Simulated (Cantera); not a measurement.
What does this Cantera script print?

```python
import numpy as np
import cantera as ct

gas_names = """
    N NO NO2 NO3 N2 N2O O O2 O3 Si SiN SiO SiO2 Si2 Si2N Si3
""".split()
cond_names = """
    Si(cr) Si(L) SiO2(Lqz) SiO2(hqz) SiO2(L) Si2N2O(s) Si3N4(a)
""".split()


# ... load() reads the species with a 1 bar reference pressure and builds the phases ...
atoms = {
    'Si3N4': {'Si': 3, 'N': 4},
    'O2': {'O': 2},
    'N2': {'N': 2},
}
top_T = {'Si2N2O(s)': 2100, 'Si3N4(a)': 2400}  # K; cautious upper limits of use, not melting points


# ... equilibrate(T, P, feed) seeds the gas with the atoms and calls Mixture.equilibrate('TP', solver="vcs", rtol=1e-11, max_steps=5000) ...
results = []
P = 45000  # Pa
for T in [1200, 1300, 1400, 1500, 1600, 1700, 1800, 1900, 2000, 2100, 2200]:
    for m in [0.012, 0.022, 0.043, 0.082, 0.16, 0.3, 0.58, 1.1, 2.1]:
        feed = {'Si3N4': 1, 'O2': m, 'N2': 45}  # mol
        mix = equilibrate(T, P, feed)
        results.append((T, P, feed, dict(zip(mix.species_names, mix.species_moles))))

for T, P, feed, n in results:
    print(f"{T:7g} {feed['O2']:10.4g}  " + (" + ".join(c for c in cond_names if n.get(c, 0) > 1e-12) or "gas only"))
```

Output:

```
   1200      0.012  Si2N2O(s) + Si3N4(a)
   1200      0.022  Si2N2O(s) + Si3N4(a)
   1200      0.043  Si2N2O(s) + Si3N4(a)
   1200      0.082  Si2N2O(s) + Si3N4(a)
   1200       0.16  Si2N2O(s) + Si3N4(a)
   1200        0.3  Si2N2O(s) + Si3N4(a)
   1200       0.58  Si2N2O(s) + Si3N4(a)
   1200        1.1  SiO2(hqz) + Si2N2O(s)
   1200        2.1  SiO2(hqz) + Si2N2O(s)
   1300      0.012  Si2N2O(s) + Si3N4(a)
   1300      0.022  Si2N2O(s) + Si3N4(a)
   1300      0.043  Si2N2O(s) + Si3N4(a)
   1300      0.082  Si2N2O(s) + Si3N4(a)
   1300       0.16  Si2N2O(s) + Si3N4(a)
   1300        0.3  Si2N2O(s) + Si3N4(a)
   1300       0.58  Si2N2O(s) + Si3N4(a)
   1300        1.1  SiO2(hqz) + Si2N2O(s)
   1300        2.1  SiO2(hqz) + Si2N2O(s)
   1400      0.012  Si2N2O(s) + Si3N4(a)
   1400      0.022  Si2N2O(s) + Si3N4(a)
   1400      0.043  Si2N2O(s) + Si3N4(a)
   1400      0.082  Si2N2O(s) + Si3N4(a)
   1400       0.16  Si2N2O(s) + Si3N4(a)
   1400        0.3  Si2N2O(s) + Si3N4(a)
   1400       0.58  Si2N2O(s) + Si3N4(a)
   1400        1.1  SiO2(hqz) + Si2N2O(s)
   1400        2.1  SiO2(hqz) + Si2N2O(s)
   1500      0.012  Si2N2O(s) + Si3N4(a)
   1500      0.022  Si2N2O(s) + Si3N4(a)
   1500      0.043  Si2N2O(s) + Si3N4(a)
   1500      0.082  Si2N2O(s) + Si3N4(a)
   1500       0.16  Si2N2O(s) + Si3N4(a)
   1500        0.3  Si2N2O(s) + Si3N4(a)
   1500       0.58  Si2N2O(s) + Si3N4(a)
   1500        1.1  SiO2(hqz) + Si2N2O(s)
   1500        2.1  SiO2(hqz) + Si2N2O(s)
   1600      0.012  Si2N2O(s) + Si3N4(a)
   1600      0.022  Si2N2O(s) + Si3N4(a)
   1600      0.043  Si2N2O(s) + Si3N4(a)
   1600      0.082  Si2N2O(s) + Si3N4(a)
   1600       0.16  Si2N2O(s) + Si3N4(a)
   1600        0.3  Si2N2O(s) + Si3N4(a)
   1600       0.58  Si2N2O(s) + Si3N4(a)
   1600        1.1  SiO2(hqz) + Si2N2O(s)
   1600        2.1  SiO2(hqz) + Si2N2O(s)
   1700      0.012  Si2N2O(s) + Si3N4(a)
   1700      0.022  Si2N2O(s) + Si3N4(a)
   1700      0.043  Si2N2O(s) + Si3N4(a)
   1700      0.082  Si2N2O(s) + Si3N4(a)
   1700       0.16  Si2N2O(s) + Si3N4(a)
   1700        0.3  Si2N2O(s) + Si3N4(a)
   1700       0.58  Si2N2O(s) + Si3N4(a)
   1700        1.1  SiO2(L) + Si2N2O(s)
   1700        2.1  SiO2(L) + Si2N2O(s)
   1800      0.012  Si2N2O(s) + Si3N4(a)
   1800      0.022  Si2N2O(s) + Si3N4(a)
   1800      0.043  Si2N2O(s) + Si3N4(a)
   1800      0.082  Si2N2O(s) + Si3N4(a)
   1800       0.16  Si2N2O(s) + Si3N4(a)
   1800        0.3  Si2N2O(s) + Si3N4(a)
   1800       0.58  Si2N2O(s) + Si3N4(a)
   1800        1.1  SiO2(L) + Si2N2O(s)
   1800        2.1  SiO2(L) + Si2N2O(s)
   1900      0.012  Si3N4(a)
   1900      0.022  Si3N4(a)
   1900      0.043  Si2N2O(s) + Si3N4(a)
   1900      0.082  Si2N2O(s) + Si3N4(a)
   1900       0.16  Si2N2O(s) + Si3N4(a)
   1900        0.3  Si2N2O(s) + Si3N4(a)
   1900       0.58  Si2N2O(s) + Si3N4(a)
   1900        1.1  SiO2(L) + Si2N2O(s)
   1900        2.1  SiO2(L) + Si2N2O(s)
   2000      0.012  Si3N4(a)
   2000      0.022  Si3N4(a)
   2000      0.043  Si3N4(a)
   2000      0.082  Si3N4(a)
   2000       0.16  Si3N4(a)
   2000        0.3  Si2N2O(s) + Si3N4(a)
   2000       0.58  Si2N2O(s) + Si3N4(a)
   2000        1.1  Si2N2O(s)
   2000        2.1  SiO2(L)
   2100      0.012  Si(L)
   2100      0.022  Si(L)
   2100      0.043  Si(L)
   2100      0.082  Si(L)
   2100       0.16  Si(L)
   2100        0.3  Si(L)
   2100       0.58  Si(L)
   2100        1.1  Si(L)
   2100        2.1  SiO2(L)
   2200      0.012  Si(L)
   2200      0.022  Si(L)
   2200      0.043  Si(L)
   2200      0.082  Si(L)
   2200       0.16  Si(L)
   2200        0.3  Si(L)
   2200       0.58  Si(L)
   2200        1.1  Si(L)
   2200        2.1  SiO2(L)
```

Method: chemical equilibrium by Gibbs-energy minimisation in Cantera with the NASA 1993 tables (ideal gas, pure condensed phases). Mutual solubility and eutectic melting of coexisting phases are not modelled. The tables hold silica as quartz up to 1696 K and as liquid above; real silica turns to tridymite and cristobalite and melts near 1996 K.
